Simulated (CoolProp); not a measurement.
Vapour-liquid equilibrium of R134a (1) + CF3OCH3 (HFE-143m) (2) at 257 K; x and y are mole fractions of (1).

The numbers come from the multi-fluid Helmholtz-energy mixture model, Tillner-Roth 1994 and Akasaka 2012; pair parameters Bell 2016 in CoolProp.

| x | bubble pressure, mixture model (kPa) | bubble pressure, Raoult's law (kPa) | y, mixture model | y, Raoult's law |
|---|---|---|---|---|
| 0.05 | 140.2 | 139.6 | 0.059 | 0.056 |
| 0.125 | 142.3 | 140.9 | 0.144 | 0.139 |
| 0.2 | 144.2 | 142.2 | 0.226 | 0.220 |
| 0.275 | 145.9 | 143.6 | 0.304 | 0.299 |
| 0.35 | 147.5 | 144.9 | 0.380 | 0.378 |
| 0.425 | 149.0 | 146.2 | 0.454 | 0.454 |
| 0.5 | 150.3 | 147.5 | 0.527 | 0.530 |
| 0.575 | 151.5 | 148.8 | 0.599 | 0.604 |
| 0.65 | 152.6 | 150.1 | 0.670 | 0.677 |
| 0.725 | 153.6 | 151.5 | 0.740 | 0.748 |
| 0.8 | 154.4 | 152.8 | 0.811 | 0.818 |
| 0.875 | 155.2 | 154.1 | 0.881 | 0.887 |
| 0.95 | 155.9 | 155.4 | 0.952 | 0.955 |

The largest gap from Raoult's law is +1.9 % in bubble pressure, at x = 0.425. No azeotrope shows between x = 0.05 and 0.95.

The pair parameters rest on a limited set of measurements; away from them the model extrapolates.
